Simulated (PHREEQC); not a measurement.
0.24 g of hydrous ferric oxide (600 m²/g; 0.2 weak and 0.005 strong sites per Fe, Dzombak-Morel constants, diffuse double layer) in 1 kg of water with 0.3 mol/kgw of an inert sodium salt and 0.00093 mol CdCl2, at 25 °C; the pH is set by adding NaOH or the inert anion's acid. Oxygen alone is held at its pressure in air (log pO2 = -0.68). CO2 from the air is kept out. Precipitation was switched off in this run.

Model: ion-association model, wateq4f.dat, run in PHREEQC.

```
pH     Cd sorbed (%)  surface charge σ (C/m²)  surface potential ψ (mV)
-----  -------------  -----------------------  ------------------------
4                0.0                    0.349                       123
4.67             0.1                    0.304                       116
6                1.8                    0.157                        83
6.67             5.8                    0.103                        64
7.33            18.8                    0.090                        58
8.67            35.3                    0.093                        60
9.33            36.6                    0.091                        59
10              36.3                    0.083                        55
11.33           31.0                    0.017                        13
12              27.3                   -0.029                       -22
```

Along this series the solution becomes supersaturated in solids that the run did not let form, among them Cd(OH)2. Species that the database lacks are ignored.
